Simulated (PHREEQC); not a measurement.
PHREEQC input (ion-association model, wateq4f.dat):

```
SOLUTION 1
  temp 25
  units mmol/kgw
  pH 7 charge
  F 2.34
  Na 0.14
  I 0.025
  K 0.025
END
```

Output (species under 1e-10 mol/kgw left out):

```
Initial solution 1.

-----------------------------Solution composition------------------------------

	Elements           Molality       Moles

	F                 2.340e-03   2.340e-03
	I                 2.500e-05   2.500e-05
	K                 2.500e-05   2.500e-05
	Na                1.400e-04   1.400e-04

----------------------------Description of solution----------------------------

                                       pH  =   3.063      Charge balance
                                       pe  =   4.000
                        Activity of water  =   1.000
                 Ionic strength (mol/kgw)  =   1.061e-03
                       Mass of water (kg)  =   1.000e+00
                 Total alkalinity (eq/kg)  =  -2.200e-03
                       Temperature (°C)  =  25.00
                  Electrical balance (eq)  =  -2.344e-16
 Percent error, 100*(Cat-|An|)/(Cat+|An|)  =  -0.00
                               Iterations  =   7
                                  Total H  = 1.110146e+02
                                  Total O  = 5.550622e+01

----------------------------Distribution of species----------------------------

                                               Log       Log       Log    mole V
   Species          Molality    Activity  Molality  Activity     Gamma  cm³/mol

   H+              8.964e-04   8.656e-04    -3.048    -3.063    -0.015      0.00
   H2O             5.551e+01   9.999e-01     1.744    -0.000     0.000     18.07
F             2.340e-03
   HF              1.290e-03   1.290e-03    -2.889    -2.889     0.000     (0)
   F-              1.031e-03   9.938e-04    -2.987    -3.003    -0.016     (0)
   HF2-            5.105e-06   4.920e-06    -5.292    -5.308    -0.016     (0)
   H2F2            4.337e-06   4.338e-06    -5.363    -5.363     0.000     (0)
   NaF             7.713e-08   7.715e-08    -7.113    -7.113     0.000     (0)
I             2.500e-05
   I-              2.500e-05   2.410e-05    -4.602    -4.618    -0.016     (0)
K             2.500e-05
   K+              2.500e-05   2.410e-05    -4.602    -4.618    -0.016     (0)
Na            1.400e-04
   Na+             1.399e-04   1.349e-04    -3.854    -3.870    -0.016     (0)
   NaF             7.713e-08   7.715e-08    -7.113    -7.113     0.000     (0)

------------------------------Saturation indices-------------------------------

  Phase               SI** log IAP   log K(298 K,   1 atm)

  H2(g)           -14.13    -17.28   -3.15  H2
  H2O(g)           -1.51     -0.00    1.51  H2O
  O2(g)           -54.94    -57.83   -2.89  O2

**For a gas, SI = log10(fugacity). Fugacity = pressure * phi / 1 atm.
  For ideal gases, phi = 1.
```

Precipitation was switched off in this run. Rows of some solids may be left out of the saturation table. The pe isn't typed and stays at its default of 4, so the indices of metals, sulfur and redox gases mean little.
